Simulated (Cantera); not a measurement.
Charge: 1 mol CHF3, 0.94 mol CH4, held at 377 °C and 88000 Pa.

Equilibrium computed with Cantera from the NASA thermochemical tables; the gas is ideal and each condensed phase is pure. Candidate condensed phases: C, C6H6, C7H8, C8H18; 95 gas species. Equilibrium is a limit: real reactors are often held back by kinetics, nucleation or transport.

Base state: HF 0.844, CH4 0.0921, H2 0.0634, H2F2 0.000168 (mole fractions); condensed: C(graphite).

### Question
What changes in the equilibrium state with this change: pressure from 88000 Pa to 1000 Pa?

### Answer
```tsv
species	before	after
HF	0.844	0.782
H2	0.0634	0.207
CH4	0.0921	0.0112
H2F2	0.000168	1.63e-6
C(graphite), mol	1.61	1.90
```
